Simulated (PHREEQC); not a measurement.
Part of a PHREEQC output (ion-association model, phreeqc.dat) (species under 1e-09 mol/kgw left out):

```
Initial solution 1.

-----------------------------Solution composition------------------------------

	Elements           Molality       Moles

	Ca                1.841e-02   1.841e-02
	Cl                2.598e-02   2.598e-02
	Cu(2)             3.370e-04   3.370e-04
	K                 3.677e-05   3.677e-05
	Li                1.300e-04   1.300e-04
	Mg                5.004e-03   5.004e-03
	Na                3.197e-02   3.197e-02
	S(6)              2.951e-02   2.951e-02
	Sr                3.144e-04   3.144e-04

----------------------------Description of solution----------------------------

                                       pH  =   2.390
                                       pe  =   9.000
    Specific Conductance (µS/cm,  20°C)  = 6970
                        Density (g/cm³)  =   1.00302
                               Volume (L)  =   1.00239
                        Activity of water  =   0.998
                 Ionic strength (mol/kgw)  =   1.014e-01
                       Mass of water (kg)  =   1.000e+00
                 Total alkalinity (eq/kg)  =  -8.140e-03
                       Temperature (°C)  =  20.00
                  Electrical balance (eq)  =   3.406e-03
 Percent error, 100*(Cat-|An|)/(Cat+|An|)  =   2.53
                               Iterations  =   5
                                  Total H  = 1.110206e+02
                                  Total O  = 5.562427e+01

----------------------------Distribution of species----------------------------

                                               Log       Log       Log    mole V
   Species          Molality    Activity  Molality  Activity     Gamma  cm³/mol

   H+              4.932e-03   4.074e-03    -2.307    -2.390    -0.083      0.00
   H2O             5.551e+01   9.982e-01     1.744    -0.001     0.000     18.05
Ca            1.841e-02
   Ca+2            1.270e-02   4.978e-03    -1.896    -2.303    -0.407    -17.53
   CaSO4           5.535e-03   5.666e-03    -2.257    -2.247     0.010      7.30
   CaHSO4+         1.811e-04   1.416e-04    -3.742    -3.849    -0.107     (0)
Cl            2.598e-02
   Cl-             2.597e-02   1.993e-02    -1.585    -1.701    -0.115     18.16
   CuCl+           4.785e-06   3.683e-06    -5.320    -5.434    -0.114      2.32
   CuCl2           3.644e-08   3.730e-08    -7.438    -7.428     0.010     24.79
Cu(2)         3.370e-04
   Cu+2            2.194e-04   8.810e-05    -3.659    -4.055    -0.396    -25.94
   CuSO4           1.128e-04   1.155e-04    -3.948    -3.938     0.010     12.42
   CuCl+           4.785e-06   3.683e-06    -5.320    -5.434    -0.114      2.32
   CuCl2           3.644e-08   3.730e-08    -7.438    -7.428     0.010     24.79
K             3.677e-05
   K+              3.531e-05   2.700e-05    -4.452    -4.569    -0.116      9.06
   KSO4-           1.463e-06   1.154e-06    -5.835    -5.938    -0.103     34.22
Li            1.300e-04
   Li+             1.262e-04   1.005e-04    -3.899    -3.998    -0.099     -1.01
   LiSO4-          3.722e-06   2.917e-06    -5.429    -5.535    -0.106     (0)
Mg            5.004e-03
   Mg+2            3.238e-03   1.322e-03    -2.490    -2.879    -0.389    -20.97
   MgSO4           1.766e-03   1.808e-03    -2.753    -2.743     0.010      5.63
Na            3.197e-02
   Na+             3.097e-02   2.434e-02    -1.509    -1.614    -0.105     -1.36
   NaSO4-          9.957e-04   7.854e-04    -3.002    -3.105    -0.103     16.42
S(6)          2.951e-02
   SO4-2           1.779e-02   6.649e-03    -1.750    -2.177    -0.427     14.83
   CaSO4           5.535e-03   5.666e-03    -2.257    -2.247     0.010      7.30
   HSO4-           3.026e-03   2.367e-03    -2.519    -2.626    -0.107     40.16
   MgSO4           1.766e-03   1.808e-03    -2.753    -2.743     0.010      5.63
   NaSO4-          9.957e-04   7.854e-04    -3.002    -3.105    -0.103     16.42
   CaHSO4+         1.811e-04   1.416e-04    -3.742    -3.849    -0.107     (0)
   CuSO4           1.128e-04   1.155e-04    -3.948    -3.938     0.010     12.42
   SrSO4           1.007e-04   1.030e-04    -3.997    -3.987     0.010     24.04
   LiSO4-          3.722e-06   2.917e-06    -5.429    -5.535    -0.106     (0)
   KSO4-           1.463e-06   1.154e-06    -5.835    -5.938    -0.103     34.22
Sr            3.144e-04
   Sr+2            2.138e-04   8.437e-05    -3.670    -4.074    -0.404    -17.04
   SrSO4           1.007e-04   1.030e-04    -3.997    -3.987     0.010     24.04

------------------------------Saturation indices-------------------------------

  Phase               SI** log IAP   log K(293 K,   1 atm)

  Celestite         0.38     -6.25   -6.63  SrSO4
  Gypsum            0.10     -4.48   -4.58  CaSO4:2H2O
  H2(g)           -22.82    -25.91   -3.09  H2
  H2O(g)           -1.63     -0.00    1.63  H2O
  Halite           -4.88     -3.31    1.57  NaCl
  O2(g)           -39.35    -42.21   -2.85  O2
  Sylvite          -7.14     -6.27    0.87  KCl

**For a gas, SI = log10(fugacity). Fugacity = pressure * phi / 1 atm.
  For ideal gases, phi = 1.
```

Question: What share of the Li does its main species hold, and what mean charge does dissolved Li carry?

Answer: Li+ holds 97 % of the Li; over all its species the charge per Li is 0.94.

This is a speciation only: nothing precipitates in the calculation. Saturation is exceeded, for instance for Celestite, Gypsum; the values hold only as long as no solid forms. Rows of some solids may be left out of the saturation table.
